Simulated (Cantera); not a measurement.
Cantera run:

```python
import numpy as np
import cantera as ct

gas_names = """
    C CN CO CO2 C2 CCN CNC C2N2 C2O C3 C3O2 C4 C4N2 C5 N NCO NO NO2 NO3 N2 N2O O O2 O3 Si SiC SiC2 SiN
    SiO SiO2 Si2 Si2C Si2N Si3
""".split()
cond_names = """
    C(gr) Si(cr) Si(L) SiC(b) SiO2(Lqz) SiO2(hqz) SiO2(L) Si2N2O(s) Si3N4(a)
""".split()


# ... load() reads the species with a 1 bar reference pressure and builds the phases ...
atoms = {
    'SiC': {'Si': 1, 'C': 1},
    'CO2': {'C': 1, 'O': 2},
    'N2': {'N': 2},
}
top_T = {'C(gr)': 4500, 'SiC(b)': 3050, 'Si2N2O(s)': 2100, 'Si3N4(a)': 2400}  # K; cautious upper limits of use, not melting points


# ... equilibrate(T, P, feed) seeds the gas with the atoms and calls Mixture.equilibrate('TP', solver="vcs", rtol=1e-11, max_steps=5000) ...
results = []
feed = {'SiC': 1, 'CO2': 0.21, 'N2': 5.7}  # mol
P = 41  # Pa
for T in [900, 1000, 1100, 1200, 1300, 1400, 1500, 1600, 1700, 1800, 1900, 2000, 2100, 2200]:
    mix = equilibrate(T, P, feed)
    results.append((T, P, feed, dict(zip(mix.species_names, mix.species_moles))))

top = {s: max(r[3][s] / sum(r[3][g] for g in gas_names) for r in results) for s in gas_names}
cols = sorted((s for s in top if top[s] > 0.001), key=lambda s: -top[s])[:8]
seen = [c for c in cond_names if any(r[3].get(c, 0) > 1e-12 for r in results)]
print("log10 of partial pressures in bar; condensed amounts in mol")
print(f"{'T/K':>10s}" + "".join(f"{s[:9]:>10s}" for s in cols + seen))
for T, P, feed, n in results:
    ng = sum(n[g] for g in gas_names)
    print(f"{T:10.4g}" + "".join(f"{np.log10(max(n[s] / ng * P / 1e5, 1e-99)):10.3f}" for s in cols)
          + "".join(f"{n.get(c, 0):10.4g}" for c in seen))
```

It prints:

```
log10 of partial pressures in bar; condensed amounts in mol
       T/K        N2        Si        CO       SiO      SiC2      Si2C     C(gr)    SiC(b) Si2N2O(s)  Si3N4(a)
       900    -3.387   -24.730   -12.843   -19.935   -31.269   -33.606      1.21         0      0.42   0.05333
      1000    -3.387   -20.684   -10.914   -16.522   -26.270   -27.649      1.21         0      0.42   0.05333
      1100    -3.387   -17.379    -9.342   -13.740   -22.188   -22.786      1.21         0      0.42   0.05334
      1200    -3.387   -14.631    -8.034   -11.427   -18.794   -18.747      1.05    0.1602    0.4199         0
      1300    -3.389   -12.892    -5.764    -8.893   -16.512   -16.505    0.9828    0.2048    0.3976         0
      1400    -3.413   -11.131    -4.621    -6.977   -14.834   -14.316         0    0.8605   0.06898         0
      1500    -3.415    -9.279    -4.636    -5.671   -13.709   -12.096         0    0.8704   0.04911         0
      1600    -3.418    -7.959    -4.676    -5.153   -12.429   -10.458         0    0.8949         0         0
      1700    -3.418    -7.044    -4.675    -5.156   -11.056    -9.263         0    0.8943         0         0
      1800    -3.419    -6.240    -4.670    -5.172    -9.829    -8.213         0    0.8905         0         0
      1900    -3.421    -5.563    -4.650    -5.254    -8.693    -7.319         0     0.873         0         0
      2000    -3.427    -5.090    -4.604    -5.571    -7.537    -6.652         0    0.8266         0         0
      2100    -3.433    -4.898    -4.573    -6.338    -6.259    -6.286         0    0.7715         0         0
      2200    -3.470    -4.403    -4.608    -6.457    -5.420    -5.634    0.4447    0.1821         0         0
```

Equilibrium computed with Cantera from the NASA thermochemical tables; the gas is ideal and each condensed phase is pure. N2 is the only nitrogen source here; it is nearly inert below about 1500 K, so the nitride shown seldom forms there in practice. Mutual solubility and eutectic melting of coexisting phases are not modelled. The tables' values for SiN are old estimates; treat these amounts as uncertain.
